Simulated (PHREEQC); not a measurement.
PHREEQC input (ion-association model, wateq4f.dat):

```
SOLUTION 1
  temp 20
  units mmol/kgw
  pH 7 charge
  Se(4) 0.46
  Na 1.06
  S(6) 0.53
  Cl 0.14
END
```

Output (species under 1e-12 mol/kgw left out):

```
Initial solution 1.

-----------------------------Solution composition------------------------------

	Elements           Molality       Moles

	Cl                1.400e-04   1.400e-04
	Na                1.060e-03   1.060e-03
	S(6)              5.300e-04   5.300e-04
	Se(4)             4.600e-04   4.600e-04

----------------------------Description of solution----------------------------

                                       pH  =   3.330      Charge balance
                                       pe  =   4.000
                        Activity of water  =   1.000
                 Ionic strength (mol/kgw)  =   2.058e-03
                       Mass of water (kg)  =   1.000e+00
                 Total alkalinity (eq/kg)  =  -1.060e-03
                       Temperature (°C)  =  20.00
                  Electrical balance (eq)  =   6.948e-18
 Percent error, 100*(Cat-|An|)/(Cat+|An|)  =   0.00
                               Iterations  =   7
                                  Total H  = 1.110135e+02
                                  Total O  = 5.550972e+01

----------------------------Distribution of species----------------------------

                                               Log       Log       Log    mole V
   Species          Molality    Activity  Molality  Activity     Gamma  cm³/mol

   H+              4.900e-04   4.677e-04    -3.310    -3.330    -0.020      0.00
   OH-             1.526e-11   1.452e-11   -10.816   -10.838    -0.022     (0)
   H2O             5.551e+01   1.000e+00     1.744    -0.000     0.000     18.05
Cl            1.400e-04
   Cl-             1.400e-04   1.332e-04    -3.854    -3.876    -0.022     (0)
Na            1.060e-03
   Na+             1.058e-03   1.007e-03    -2.976    -2.997    -0.022     (0)
   NaSO4-          2.148e-06   2.046e-06    -5.668    -5.689    -0.021     (0)
S(6)          5.300e-04
   SO4-2           5.099e-04   4.188e-04    -3.293    -3.378    -0.086     (0)
   HSO4-           1.798e-05   1.711e-05    -4.745    -4.767    -0.022     (0)
   NaSO4-          2.148e-06   2.046e-06    -5.668    -5.689    -0.021     (0)
Se(4)         4.600e-04
   HSeO3-          3.680e-04   3.501e-04    -3.434    -3.456    -0.022     (0)
   H2SeO3          9.203e-05   9.207e-05    -4.036    -4.036     0.000     (0)
   SeO3-2          2.889e-09   2.367e-09    -8.539    -8.626    -0.087     (0)

------------------------------Saturation indices-------------------------------

  Phase               SI** log IAP   log K(293 K,   1 atm)

  H2(g)           -14.66    -17.79   -3.13  H2
  H2O(g)           -1.64     -0.00    1.64  H2O
  Halite           -8.44     -6.87    1.57  NaCl
  Mirabilite       -8.02     -9.37   -1.35  Na2SO4:10H2O
  O2(g)           -55.59    -58.44   -2.85  O2
  SeO2             -6.91    -15.29   -8.38  SeO2
  Thenardite       -9.20     -9.37   -0.17  Na2SO4

**For a gas, SI = log10(fugacity). Fugacity = pressure * phi / 1 atm.
  For ideal gases, phi = 1.
```

Precipitation was switched off in this run. Complexes and solids missing from the database can't appear. Rows of some solids may be left out of the saturation table. The pe isn't typed and stays at its default of 4, so the indices of metals, sulfur and redox gases mean little.
